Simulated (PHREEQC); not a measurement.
A solution holds 0.61 mmol/kgw H3AsO3, 25 mmol/kgw NaHCO3 and 0.35 mmol/kgw ZnSO4, at 25 °C. Closed to the air; pH follows from the charge balance.

All values are PHREEQC results (ion-association model, wateq4f.dat), not measurements.

### Question
Give the saturation index SI = log(IAP/K) of Mirabilite (Na2SO4:10H2O), ZnCO3:H2O (ZnCO3:H2O), Zincite(c) (ZnO), Zn(OH)2-a (Zn(OH)2), Nahcolite (NaHCO3), before anything precipitates. Which could form?

### Answer
Mirabilite -5.98; ZnCO3:H2O +0.92; Zincite(c) -0.64; Zn(OH)2-a -1.95; Nahcolite -2.82. Supersaturated: ZnCO3:H2O. (pH 7.81.)

The database's zinc carbonate complexes are estimates, stronger than later reviews accept.

A positive SI says that a solid can form, not how fast.
